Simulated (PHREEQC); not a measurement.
PHREEQC input (ion-association model, wateq4f.dat):

```
SOLUTION 1
  temp 25
  units mol/kgw
  pH 7 charge
  C(4) 0.15
  K 0.3
  N(5) 0.000111
  Al 3.7e-05
  S(6) 6.4e-05
  Cu(2) 6.4e-05
END
```

Output (species under 1e-12 mol/kgw left out):

```
Initial solution 1.

-----------------------------Solution composition------------------------------

	Elements           Molality       Moles

	Al                3.700e-05   3.700e-05
	C(4)              1.500e-01   1.500e-01
	Cu(2)             6.400e-05   6.400e-05
	K                 3.000e-01   3.000e-01
	N(5)              1.110e-04   1.110e-04
	S(6)              6.400e-05   6.400e-05

----------------------------Description of solution----------------------------

                                       pH  =  11.403      Charge balance
                                       pe  =   4.000
                        Activity of water  =   0.992
                 Ionic strength (mol/kgw)  =   4.458e-01
                       Mass of water (kg)  =   1.000e+00
                 Total alkalinity (eq/kg)  =   3.000e-01
                       Total CO2 (mol/kg)  =   1.500e-01
                       Temperature (°C)  =  25.00
                  Electrical balance (eq)  =  -5.126e-15
 Percent error, 100*(Cat-|An|)/(Cat+|An|)  =  -0.00
                               Iterations  =  12
                                  Total H  = 1.110208e+02
                                  Total O  = 5.596099e+01

----------------------------Distribution of species----------------------------

                                               Log       Log       Log    mole V
   Species          Molality    Activity  Molality  Activity     Gamma  cm³/mol

   OH-             3.914e-03   2.512e-03    -2.407    -2.600    -0.193     (0)
   H+              5.148e-12   3.955e-12   -11.288   -11.403    -0.115      0.00
   H2O             5.551e+01   9.923e-01     1.744    -0.003     0.000     18.07
Al            3.700e-05
   Al(OH)4-        3.700e-05   2.494e-05    -4.432    -4.603    -0.171     (0)
   Al(OH)3         4.759e-11   5.273e-11   -10.323   -10.278     0.045     (0)
C(4)          1.500e-01
   CO3-2           1.458e-01   3.469e-02    -0.836    -1.460    -0.624     (0)
   HCO3-           4.189e-03   2.925e-03    -2.378    -2.534    -0.156     (0)
   Cu(CO3)2-2      1.462e-06   4.178e-07    -5.835    -6.379    -0.544     (0)
   CO2             2.366e-08   2.622e-08    -7.626    -7.581     0.045     (0)
   CuCO3           8.634e-09   9.567e-09    -8.064    -8.019     0.045     (0)
Cu(2)         6.400e-05
   Cu(OH)2         6.095e-05   6.754e-05    -4.215    -4.170     0.045     (0)
   Cu(CO3)2-2      1.462e-06   4.178e-07    -5.835    -6.379    -0.544     (0)
   Cu(OH)3-        1.397e-06   1.021e-06    -5.855    -5.991    -0.136     (0)
   Cu(OH)4-2       1.789e-07   5.112e-08    -6.747    -7.291    -0.544     (0)
   CuCO3           8.634e-09   9.567e-09    -8.064    -8.019     0.045     (0)
   CuOH+           1.957e-10   1.289e-10    -9.709    -9.890    -0.181     (0)
K             3.000e-01
   K+              3.000e-01   1.955e-01    -0.523    -0.709    -0.186     (0)
   KSO4-           1.902e-05   1.328e-05    -4.721    -4.877    -0.156     (0)
N(5)          1.110e-04
   NO3-            1.110e-04   6.917e-05    -3.955    -4.160    -0.205     (0)
S(6)          6.400e-05
   SO4-2           4.498e-05   9.671e-06    -4.347    -5.015    -0.668     (0)
   KSO4-           1.902e-05   1.328e-05    -4.721    -4.877    -0.156     (0)

------------------------------Saturation indices-------------------------------

  Phase               SI** log IAP   log K(298 K,   1 atm)

  Al(OH)3(a)       -4.14      6.66   10.80  Al(OH)3
  AlumK           -33.14    -38.31   -5.17  KAl(SO4)2:12H2O
  Alunite         -23.55    -24.95   -1.40  KAl3(SO4)2(OH)6
  Antlerite        -7.57      0.72    8.29  Cu3(OH)4SO4
  Azurite          -3.08      0.67    3.75  Cu3(OH)2(CO3)2
  Basaluminite    -23.86     -1.16   22.70  Al4(OH)10SO4
  Boehmite         -1.92      6.67    8.58  AlOOH
  Brochantite      -5.12     10.22   15.34  Cu4(OH)6SO4
  Chalcanthite    -15.68    -18.32   -2.64  CuSO4:5H2O
  CO2(g)           -6.11     -7.58   -1.47  CO2
  Cu(OH)2           0.87      9.51    8.64  Cu(OH)2
  Cu2(OH)3NO3      -5.78      3.46    9.24  Cu2(OH)3NO3
  CuCO3            -5.12    -14.75   -9.63  CuCO3
  CuOCuSO4        -20.32     -8.79   11.53  CuO:CuSO4
  CuSO4           -21.31    -18.30    3.01  CuSO4
  Diaspore         -0.21      6.67    6.88  AlOOH
  Gibbsite         -1.45      6.66    8.11  Al(OH)3
  H2(g)           -30.81    -33.96   -3.15  H2
  H2O(g)           -1.51     -0.00    1.51  H2O
  Jurbanite       -17.92    -21.15   -3.23  AlOHSO4
  Langite          -6.57     10.22   16.79  Cu4(OH)6SO4:H2O
  Malachite        -0.06      5.09    5.15  Cu2(OH)2CO3
  O2(g)           -21.58    -24.48   -2.89  O2
  Tenorite          1.89      9.51    7.62  CuO

**For a gas, SI = log10(fugacity). Fugacity = pressure * phi / 1 atm.
  For ideal gases, phi = 1.
```

This is a speciation only: nothing precipitates in the calculation. Saturation is exceeded, for instance for Cu(OH)2, Tenorite (slow to form); the values hold only as long as no solid forms. The database's constant for dissolved Cu(OH)2 is higher than later reviews accept. Rows of some solids may be left out of the saturation table. The pe isn't typed and stays at its default of 4, so the indices of metals, sulfur and redox gases mean little.
